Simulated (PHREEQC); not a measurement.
Predominance of Ca at 25 °C: total Ca 2e-05 mol/kgw, Cl 0.029, in an inert sodium salt; pH is set by adding NaOH or an inert acid, and the ionic strength runs from 0.19 to 0.51 mol/kgw over the map. No CO2 enters from the air. The second axis is log10 of total P in mol/kgw; Ca is present as Ca, under 0.21 atm of O2. Solids allowed: Portlandite, Hydroxyapatite. Others were left out.  Each point names the form that holds most of the Ca.

Model: ion-association model, wateq4f.dat, run in PHREEQC.

```
log total P | pH from 1 to 9 in steps of 0.5
  -1.2 | 1  1  1  1  1  1  1  1  1  1  1  1  3  3  3  2  2
  -1.7 | 1  1  1  1  1  1  1  1  1  1  1  1  1  1  1  2  2
  -2.2 | 1  1  1  1  1  1  1  1  1  1  1  1  1  1  1  2  2
  -2.7 | 1  1  1  1  1  1  1  1  1  1  1  1  1  1  1  1  2
  -3.2 | 1  1  1  1  1  1  1  1  1  1  1  1  1  1  1  1  2
  -3.7 | 1  1  1  1  1  1  1  1  1  1  1  1  1  1  1  1  1
  -4.2 | 1  1  1  1  1  1  1  1  1  1  1  1  1  1  1  1  1
  -4.7 | 1  1  1  1  1  1  1  1  1  1  1  1  1  1  1  1  1
  -5.2 | 1  1  1  1  1  1  1  1  1  1  1  1  1  1  1  1  1
  -5.7 | 1  1  1  1  1  1  1  1  1  1  1  1  1  1  1  1  1
  -6.2 | 1  1  1  1  1  1  1  1  1  1  1  1  1  1  1  1  1
  -6.7 | 1  1  1  1  1  1  1  1  1  1  1  1  1  1  1  1  1
  -7.2 | 1  1  1  1  1  1  1  1  1  1  1  1  1  1  1  1  1
```

Key: 1 = Ca+2, 2 = Hydroxyapatite (solid), 3 = CaHPO4 (aq).

Phases and species missing from the database can't appear, and slow reactions may keep a real system off this map. H3PO4, which wateq4f.dat lacks, is added to it with the constant of phreeqc.dat.
